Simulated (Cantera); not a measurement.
What does this Cantera script print?

```python
import numpy as np
import cantera as ct

gas_names = [...]  # 87 gases of nasa_gas.yaml made of C, H, Si
cond_names = """
    C(gr) C6H6(L) C7H8(L) C8H18(L),n-octa Si(cr) Si(L) SiC(b)
""".split()


# ... load() reads the species with a 1 bar reference pressure and builds the phases ...
atoms = {
    'Si(CH3)4': {'Si': 1, 'C': 4, 'H': 12},
    'CH4': {'C': 1, 'H': 4},
    'H2': {'H': 2},
}
top_T = {'C(gr)': 4500, 'SiC(b)': 3050}  # K; cautious upper limits of use, not melting points


# ... equilibrate(T, P, feed) seeds the gas with the atoms and calls Mixture.equilibrate('TP', solver="vcs", rtol=1e-11, max_steps=5000) ...
results = []
P = 29000  # Pa
for T in [948, 1048, 1148, 1248, 1348, 1448, 1548, 1648, 1748, 1848, 1948]:
    for m in [2.1, 4, 7.6, 14, 27, 51, 97, 180, 340, 650]:
        feed = {'Si(CH3)4': 1, 'CH4': 0.12, 'H2': m}  # mol
        mix = equilibrate(T, P, feed)
        results.append((T, P, feed, dict(zip(mix.species_names, mix.species_moles))))

for T, P, feed, n in results:
    print(f"{T:7g} {feed['H2']:10.4g}  " + (" + ".join(c for c in cond_names if n.get(c, 0) > 1e-12) or "gas only"))
```

Output:

```
    948        2.1  C(gr) + SiC(b)
    948          4  C(gr) + SiC(b)
    948        7.6  C(gr) + SiC(b)
    948         14  C(gr) + SiC(b)
    948         27  C(gr) + SiC(b)
    948         51  C(gr) + SiC(b)
    948         97  SiC(b)
    948        180  SiC(b)
    948        340  SiC(b)
    948        650  SiC(b)
   1048        2.1  C(gr) + SiC(b)
   1048          4  C(gr) + SiC(b)
   1048        7.6  C(gr) + SiC(b)
   1048         14  C(gr) + SiC(b)
   1048         27  C(gr) + SiC(b)
   1048         51  C(gr) + SiC(b)
   1048         97  C(gr) + SiC(b)
   1048        180  C(gr) + SiC(b)
   1048        340  SiC(b)
   1048        650  SiC(b)
   1148        2.1  C(gr) + SiC(b)
   1148          4  C(gr) + SiC(b)
   1148        7.6  C(gr) + SiC(b)
   1148         14  C(gr) + SiC(b)
   1148         27  C(gr) + SiC(b)
   1148         51  C(gr) + SiC(b)
   1148         97  C(gr) + SiC(b)
   1148        180  C(gr) + SiC(b)
   1148        340  C(gr) + SiC(b)
   1148        650  SiC(b)
   1248        2.1  C(gr) + SiC(b)
   1248          4  C(gr) + SiC(b)
   1248        7.6  C(gr) + SiC(b)
   1248         14  C(gr) + SiC(b)
   1248         27  C(gr) + SiC(b)
   1248         51  C(gr) + SiC(b)
   1248         97  C(gr) + SiC(b)
   1248        180  C(gr) + SiC(b)
   1248        340  C(gr) + SiC(b)
   1248        650  C(gr) + SiC(b)
   1348        2.1  C(gr) + SiC(b)
   1348          4  C(gr) + SiC(b)
   1348        7.6  C(gr) + SiC(b)
   1348         14  C(gr) + SiC(b)
   1348         27  C(gr) + SiC(b)
   1348         51  C(gr) + SiC(b)
   1348         97  C(gr) + SiC(b)
   1348        180  C(gr) + SiC(b)
   1348        340  C(gr) + SiC(b)
   1348        650  C(gr) + SiC(b)
   1448        2.1  C(gr) + SiC(b)
   1448          4  C(gr) + SiC(b)
   1448        7.6  C(gr) + SiC(b)
   1448         14  C(gr) + SiC(b)
   1448         27  C(gr) + SiC(b)
   1448         51  C(gr) + SiC(b)
   1448         97  C(gr) + SiC(b)
   1448        180  C(gr) + SiC(b)
   1448        340  C(gr) + SiC(b)
   1448        650  C(gr) + SiC(b)
   1548        2.1  C(gr) + SiC(b)
   1548          4  C(gr) + SiC(b)
   1548        7.6  C(gr) + SiC(b)
   1548         14  C(gr) + SiC(b)
   1548         27  C(gr) + SiC(b)
   1548         51  C(gr) + SiC(b)
   1548         97  C(gr) + SiC(b)
   1548        180  C(gr) + SiC(b)
   1548        340  C(gr) + SiC(b)
   1548        650  C(gr) + SiC(b)
   1648        2.1  C(gr) + SiC(b)
   1648          4  C(gr) + SiC(b)
   1648        7.6  C(gr) + SiC(b)
   1648         14  C(gr) + SiC(b)
   1648         27  C(gr) + SiC(b)
   1648         51  C(gr) + SiC(b)
   1648         97  C(gr) + SiC(b)
   1648        180  C(gr) + SiC(b)
   1648        340  C(gr) + SiC(b)
   1648        650  C(gr) + SiC(b)
   1748        2.1  C(gr) + SiC(b)
   1748          4  C(gr) + SiC(b)
   1748        7.6  C(gr) + SiC(b)
   1748         14  C(gr) + SiC(b)
   1748         27  C(gr) + SiC(b)
   1748         51  C(gr) + SiC(b)
   1748         97  C(gr) + SiC(b)
   1748        180  C(gr) + SiC(b)
   1748        340  C(gr) + SiC(b)
   1748        650  C(gr) + SiC(b)
   1848        2.1  C(gr) + SiC(b)
   1848          4  C(gr) + SiC(b)
   1848        7.6  C(gr) + SiC(b)
   1848         14  C(gr) + SiC(b)
   1848         27  C(gr) + SiC(b)
   1848         51  C(gr) + SiC(b)
   1848         97  C(gr) + SiC(b)
   1848        180  C(gr) + SiC(b)
   1848        340  C(gr) + SiC(b)
   1848        650  C(gr) + SiC(b)
   1948        2.1  C(gr) + SiC(b)
   1948          4  C(gr) + SiC(b)
   1948        7.6  C(gr) + SiC(b)
   1948         14  C(gr) + SiC(b)
   1948         27  C(gr) + SiC(b)
   1948         51  C(gr) + SiC(b)
   1948         97  C(gr) + SiC(b)
   1948        180  C(gr) + SiC(b)
   1948        340  C(gr) + SiC(b)
   1948        650  C(gr) + SiC(b)
```

Cantera equilibrium calculation (NASA polynomials, part measured and part estimated; ideal gas, pure solids and liquids).
